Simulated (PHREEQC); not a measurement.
A made-up water analysis in mg/L, 90 °C, pH 6.06, pe -1.7:

```json
[
 {"constituent": "Na", "mg/L": "0.435"},
 {"constituent": "K", "mg/L": "0.0792"},
 {"constituent": "Ca", "mg/L": "1.29"},
 {"constituent": "Mg", "mg/L": "0.291"},
 {"constituent": "Cl", "mg/L": "0.358"},
 {"constituent": "S(6) as SO4", "mg/L": "2"},
 {"constituent": "Alkalinity as HCO3", "mg/L": "3.43"},
 {"constituent": "Si as SiO2", "mg/L": "0.00446"},
 {"constituent": "B", "mg/L": "0.000401"},
 {"constituent": "Fe(2)", "mg/L": "0.00194"}
]
```

Valence states are taken as typed.

All values are PHREEQC results (ion-association model, wateq4f.dat), not measurements.

Give the saturation index SI = log(IAP/K) of Magnesite (MgCO3), SiO2(a) (SiO2), Gypsum (CaSO4:2H2O), Quartz (SiO2), before anything precipitates. Which could form?

Magnesite -4.45; SiO2(a) -4.86; Gypsum -4.45; Quartz -3.94. All of them are undersaturated. (pH 6.06.)

Constants without temperature data keep their 25 °C values here.
